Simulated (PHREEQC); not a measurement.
Predominance of As at 40 °C: total As 5e-06 mol/kgw, S(6) 0.00054, in an inert sodium salt; pH is set by adding NaOH or an inert acid, and the ionic strength runs from 0.10 to 0.56 mol/kgw over the map. No CO2 enters from the air. The second axis is pe, inside the stability field of water, with full redox equilibrium. Only these solids could form: Arsenolite, Orpiment, As_native, Realgar.  Each point names the form that holds most of the As.

All values are PHREEQC results (ion-association model, wateq4f.dat), not measurements.

Problem. Which form predominates at each of these points? (1) pH 4, pe 14 (Eh 0.87 V); (2) pH 4, pe 9.5 (Eh 0.59 V); (3) pH 4, pe 2 (Eh 0.12 V); (4) pH 2, pe 5 (Eh 0.31 V); (5) pH 13, pe 2 (Eh 0.12 V); (6) pH 13, pe 3.5 (Eh 0.22 V); (7) pH 1, pe 17 (Eh 1.06 V).

Solution. (1) H2AsO4-; (2) H2AsO4-; (3) H3AsO3 (aq); (4) H3AsO3 (aq); (5) AsO4-3; (6) AsO4-3; (7) H3AsO4 (aq).

Phases and species missing from the database can't appear, and slow reactions may keep a real system off this map. Constants without temperature data keep their 25 °C values here.
